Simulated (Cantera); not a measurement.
Feed: 1 mol Si₂H₆, 0.4 mol CO₂, a varied amount of N₂, 0.45 mol O₃, equilibrated at 0.380 bar.

These are equilibrium values from Cantera (NASA tables, ideal gas, pure condensed phases), not measurements of a reactor. Candidate condensed phases: C, C₆H₆, C₇H₈, C₈H₁₈, H₂O, Si, SiC, SiO₂, Si₂N₂O, Si₃N₄; 151 gas species. The feed counts by its element totals alone. N₂ is the only nitrogen source here; it is nearly inert below about 1500 K, so the nitride shown seldom forms there in practice. Mutual solubility and eutectic melting of coexisting phases are not modelled. The tables hold silica as quartz up to 1696 K and as liquid above; real silica turns to tridymite and cristobalite and melts near 1996 K. Kinetics and transport are ignored.

Stable condensed phases, one row left out:

```
T in °C \ n(N₂) in mol
         1.5 4.5 7.5  10  13  16  19  22  25  28  31  34  37
   1027    A   B   B   B   B   B   B   B   B   B   B   B   B
    927    A   A   A   A   A   B   B   B   B   B   B   B   B
    827    A   A   A   A   A   A   A   A   A   A   A   A   A
    727    A   A   A   A   A   A   A   A   A   A   A   A   A
    527    B   A   A   A   A   A   A   A   A   A   A   A   A
    427    B   B   B   B   B   B   B   B   B   B   B   B   B
    327    B   B   B   B   B   B   B   B   B   B   B   B   B
    227    B   B   B   B   B   B   B   B   B   B   B   B   B
```

A: C + SiO₂ + Si₂N₂O; B: SiO₂ + Si₂N₂O.

Q: Give the row for 627 °C.

A: 1.5: C + SiO₂ + Si₂N₂O; 4.5: C + SiO₂ + Si₂N₂O; 7.5: C + SiO₂ + Si₂N₂O; 10: C + SiO₂ + Si₂N₂O; 13: C + SiO₂ + Si₂N₂O; 16: C + SiO₂ + Si₂N₂O; 19: C + SiO₂ + Si₂N₂O; 22: C + SiO₂ + Si₂N₂O; 25: C + SiO₂ + Si₂N₂O; 28: C + SiO₂ + Si₂N₂O; 31: C + SiO₂ + Si₂N₂O; 34: C + SiO₂ + Si₂N₂O; 37: C + SiO₂ + Si₂N₂O.
